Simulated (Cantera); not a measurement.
What does this Cantera script print?

```python
import numpy as np
import cantera as ct

gas_names = """
    Fe H H2 H2S N NH NH2 NH3 N2 N2H2 N2H4 S SH SN S2 S8
""".split()
cond_names = """
    Fe(a) Fe(c) Fe(d) Fe(L) FeS(a) FeS(b) FeS(c) FeS(L) FeS2(s) S(cr1) S(cr2) S(L)
""".split()


# ... load() reads the species with a 1 bar reference pressure and builds the phases ...
atoms = {
    'FeS2': {'Fe': 1, 'S': 2},
    'H2': {'H': 2},
    'N2': {'N': 2},
}
top_T = {'FeS2(s)': 1010}  # K; cautious upper limits of use, not melting points


# ... equilibrate(T, P, feed) seeds the gas with the atoms and calls Mixture.equilibrate('TP', solver="vcs", rtol=1e-11, max_steps=5000) ...
results = []
P = 11  # Pa
for T in [773, 873, 973, 1073, 1173, 1273, 1373, 1473, 1573, 1673, 1773, 1873, 1973, 2073]:
    for m in [100, 370, 640, 920, 1200, 1500, 1700, 2000]:
        feed = {'FeS2': 1, 'H2': m, 'N2': 98}  # mol
        mix = equilibrate(T, P, feed)
        results.append((T, P, feed, dict(zip(mix.species_names, mix.species_moles))))

for T, P, feed, n in results:
    print(f"{T:7g} {feed['H2']:10.4g}  " + (" + ".join(c for c in cond_names if n.get(c, 0) > 1e-12) or "gas only"))
```

Output:

```
    773        100  FeS(c)
    773        370  FeS(c)
    773        640  FeS(c)
    773        920  FeS(c)
    773       1200  FeS(c)
    773       1500  FeS(c)
    773       1700  FeS(c)
    773       2000  FeS(c)
    873        100  FeS(c)
    873        370  FeS(c)
    873        640  FeS(c)
    873        920  FeS(c)
    873       1200  FeS(c)
    873       1500  FeS(c)
    873       1700  FeS(c)
    873       2000  FeS(c)
    973        100  FeS(c)
    973        370  FeS(c)
    973        640  FeS(c)
    973        920  FeS(c)
    973       1200  Fe(a) + FeS(c)
    973       1500  Fe(a) + FeS(c)
    973       1700  Fe(a) + FeS(c)
    973       2000  Fe(a) + FeS(c)
   1073        100  FeS(c)
   1073        370  FeS(c)
   1073        640  Fe(a) + FeS(c)
   1073        920  Fe(a) + FeS(c)
   1073       1200  Fe(a)
   1073       1500  Fe(a)
   1073       1700  Fe(a)
   1073       2000  Fe(a)
   1173        100  FeS(c)
   1173        370  Fe(a) + FeS(c)
   1173        640  Fe(a)
   1173        920  Fe(a)
   1173       1200  Fe(a)
   1173       1500  Fe(a)
   1173       1700  Fe(a)
   1173       2000  Fe(a)
   1273        100  Fe(c) + FeS(c)
   1273        370  Fe(c)
   1273        640  Fe(c)
   1273        920  Fe(c)
   1273       1200  Fe(c)
   1273       1500  Fe(c)
   1273       1700  Fe(c)
   1273       2000  Fe(c)
   1373        100  Fe(c)
   1373        370  Fe(c)
   1373        640  Fe(c)
   1373        920  Fe(c)
   1373       1200  Fe(c)
   1373       1500  Fe(c)
   1373       1700  Fe(c)
   1373       2000  Fe(c)
   1473        100  Fe(c)
   1473        370  Fe(c)
   1473        640  Fe(c)
   1473        920  Fe(c)
   1473       1200  Fe(c)
   1473       1500  gas only
   1473       1700  gas only
   1473       2000  gas only
   1573        100  gas only
   1573        370  gas only
   1573        640  gas only
   1573        920  gas only
   1573       1200  gas only
   1573       1500  gas only
   1573       1700  gas only
   1573       2000  gas only
   1673        100  gas only
   1673        370  gas only
   1673        640  gas only
   1673        920  gas only
   1673       1200  gas only
   1673       1500  gas only
   1673       1700  gas only
   1673       2000  gas only
   1773        100  gas only
   1773        370  gas only
   1773        640  gas only
   1773        920  gas only
   1773       1200  gas only
   1773       1500  gas only
   1773       1700  gas only
   1773       2000  gas only
   1873        100  gas only
   1873        370  gas only
   1873        640  gas only
   1873        920  gas only
   1873       1200  gas only
   1873       1500  gas only
   1873       1700  gas only
   1873       2000  gas only
   1973        100  gas only
   1973        370  gas only
   1973        640  gas only
   1973        920  gas only
   1973       1200  gas only
   1973       1500  gas only
   1973       1700  gas only
   1973       2000  gas only
   2073        100  gas only
   2073        370  gas only
   2073        640  gas only
   2073        920  gas only
   2073       1200  gas only
   2073       1500  gas only
   2073       1700  gas only
   2073       2000  gas only
```

Cantera equilibrium calculation (NASA polynomials, part measured and part estimated; ideal gas, pure solids and liquids). Metal and sulfide melt together well below either melting point, which pure phases cannot show. Mutual solubility and eutectic melting of coexisting phases are not modelled. FeS: taken at fixed stoichiometry.
